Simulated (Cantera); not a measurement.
A closed system holds: 1 mol acetone, 1 mol O2, 0.18 mol N2, held at 2402 °C and 15.0 Pa.

Equilibrium computed with Cantera from the NASA thermochemical tables; the gas is ideal and each condensed phase is pure. Candidate condensed phases: C, C6H6, C7H8, C8H18, H2O; 136 gas species. The feed counts by its element totals alone. Equilibrium is a limit: real reactors are often held back by kinetics, nucleation or transport.

Base state: H 0.624, CO 0.334, H2 0.0219, N2 0.0200, N 1.54e-5 (mole fractions); condensed: gas only.

Q: What changes in the equilibrium state with this change: temperature from 2402 °C to 1527 °C?

A: 
```json
[
 {"species": "CO", "before": "0.334", "after": "0.481"},
 {"species": "H2", "before": "0.0219", "after": "0.471"},
 {"species": "N2", "before": "0.0200", "after": "0.0288"},
 {"species": "H", "before": "0.624", "after": "0.0201"},
 {"species": "N", "before": "1.54e-5", "after": "<1e-9"}
]
```
